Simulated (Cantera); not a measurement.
## Dilute partial oxidation

A perfectly stirred reactor is fed with 0.716 % C₂H₄, 3.82 % O₂, 95.5 % N₂, equivalence ratio 0.56, at 760 Torr; it is held at 1098 K, and followed from long to short residence time.

Cantera simulation using GRI-Mech 3.0 (53 species, 325 reactions); the numbers are that mechanism's predictions, not measurements. GRI-Mech 3.0 was tuned for natural gas; its chemistry of ethylene as a main component is partial and can be far from experiment. The temperature is held fixed by assumption; the heat of reaction is taken as removed at once.

```tsv
τ (s)	x C₂H₄	x O₂	x N₂O	x CO	x HO₂	x C₂H₆	x CH₃
6.1	7.33e-6	0.0168	7.17e-7	0.000169	1.52e-6	2.82e-9	1.21e-7
2.7	1.11e-5	0.0169	6.14e-7	0.000292	2.35e-6	6.47e-9	2.12e-7
1.2	1.65e-5	0.0170	4.97e-7	0.000488	3.44e-6	1.34e-8	3.58e-7
0.54	2.45e-5	0.0172	3.85e-7	0.000780	4.79e-6	2.62e-8	5.88e-7
0.24	3.71e-5	0.0175	2.84e-7	0.00122	6.47e-6	5.23e-8	9.71e-7
0.11	5.70e-5	0.0179	2.01e-7	0.00184	8.44e-6	1.08e-7	1.60e-6
0.048	9.57e-5	0.0185	1.27e-7	0.00282	1.11e-5	2.70e-7	2.85e-6
0.022	0.000180	0.0197	7.06e-8	0.00429	1.50e-5	8.30e-7	5.42e-6
0.0097	0.000527	0.0225	2.32e-8	0.00685	2.43e-5	4.84e-6	1.26e-5
0.0043	0.00154	0.0267	6.33e-9	0.00770	4.25e-5	1.46e-5	2.02e-5
0.0019	0.00296	0.0306	2.33e-9	0.00602	6.63e-5	1.80e-5	2.29e-5
```
x: mole fraction; the columns are a selection and need not sum to one.
